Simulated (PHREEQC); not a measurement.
Part of a PHREEQC output (ion-association model, wateq4f.dat) (species under 1e-09 mol/kgw left out):

```
Initial solution 1.

-----------------------------Solution composition------------------------------

	Elements           Molality       Moles

	Cs                7.300e-05   7.300e-05
	F                 1.241e-02   1.241e-02
	N(-3)             1.120e-04   1.120e-04
	S(6)              4.100e-05   4.100e-05
	Si                5.600e-05   5.600e-05

----------------------------Description of solution----------------------------

                                       pH  =   2.859      Charge balance
                                       pe  =   4.000
                        Activity of water  =   1.000
                 Ionic strength (mol/kgw)  =   1.680e-03
                       Mass of water (kg)  =   1.000e+00
                 Total alkalinity (eq/kg)  =  -1.231e-02
                       Temperature (°C)  =  90.00
                  Electrical balance (eq)  =  -2.465e-15
 Percent error, 100*(Cat-|An|)/(Cat+|An|)  =  -0.00
                               Iterations  =  17
                                  Total H  = 1.110253e+02
                                  Total O  = 5.550654e+01

----------------------------Distribution of species----------------------------

                                               Log       Log       Log    mole V
   Species          Molality    Activity  Molality  Activity     Gamma  cm³/mol

   H+              1.454e-03   1.384e-03    -2.837    -2.859    -0.021      0.00
   H2O             5.551e+01   9.998e-01     1.744    -0.000     0.000     18.66
Cs            7.300e-05
   Cs+             7.300e-05   6.928e-05    -4.137    -4.159    -0.023     (0)
F             1.241e-02
   HF              1.067e-02   1.067e-02    -1.972    -1.972     0.000     (0)
   F-              1.477e-03   1.401e-03    -2.831    -2.854    -0.023     (0)
   HF2-            6.517e-05   6.182e-05    -4.186    -4.209    -0.023     (0)
   H2F2            2.205e-05   2.205e-05    -4.657    -4.657     0.000     (0)
   SiF6-2          1.545e-05   1.257e-05    -4.811    -4.901    -0.090     (0)
N(-3)         1.120e-04
   NH4+            1.120e-04   1.063e-04    -3.951    -3.974    -0.023     (0)
   NH4SO4-         2.944e-08   2.796e-08    -7.531    -7.553    -0.022     (0)
   NH3             1.835e-09   1.835e-09    -8.736    -8.736     0.000     (0)
S(6)          4.100e-05
   SO4-2           2.511e-05   2.042e-05    -4.600    -4.690    -0.090     (0)
   HSO4-           1.586e-05   1.505e-05    -4.800    -4.822    -0.023     (0)
   NH4SO4-         2.944e-08   2.796e-08    -7.531    -7.553    -0.022     (0)
Si            5.600e-05
   H4SiO4          4.055e-05   4.057e-05    -4.392    -4.392     0.000     (0)
   SiF6-2          1.545e-05   1.257e-05    -4.811    -4.901    -0.090     (0)

------------------------------Saturation indices-------------------------------

  Phase               SI** log IAP   log K(363 K,   1 atm)

  Chalcedony       -1.46     -4.39   -2.93  SiO2
  Cristobalite     -1.53     -4.39   -2.87  SiO2
  H2(g)           -13.72    -17.10   -3.38  H2
  H2O(g)           -0.13     -0.00    0.13  H2O
  NH3(g)           -9.43     -8.74    0.70  NH3
  O2(g)           -37.85    -40.96   -3.11  O2
  Quartz           -1.20     -4.39   -3.19  SiO2
  Silicagel        -1.96     -4.39   -2.44  SiO2
  SiO2(a)          -2.12     -4.39   -2.27  SiO2

**For a gas, SI = log10(fugacity). Fugacity = pressure * phi / 1 atm.
  For ideal gases, phi = 1.
```

**Question.** What share of the Si does its main species hold, and what mean charge does dissolved Si carry?

**Answer.** H4SiO4 holds 72 % of the Si; over all its species the charge per Si is -0.55.

Precipitation was switched off in this run. Species that the database lacks are ignored. Away from 25 °C the constants follow the database's enthalpies or fits; those with neither stay at their 25 °C values. SiF6-2 is the database's only silicon fluoride. Rows of some solids may be left out of the saturation table. The pe isn't typed and stays at its default of 4, so the indices of metals, sulfur and redox gases mean little. Solids whose constants lack an enthalpy keep their 25 °C log K in the table.
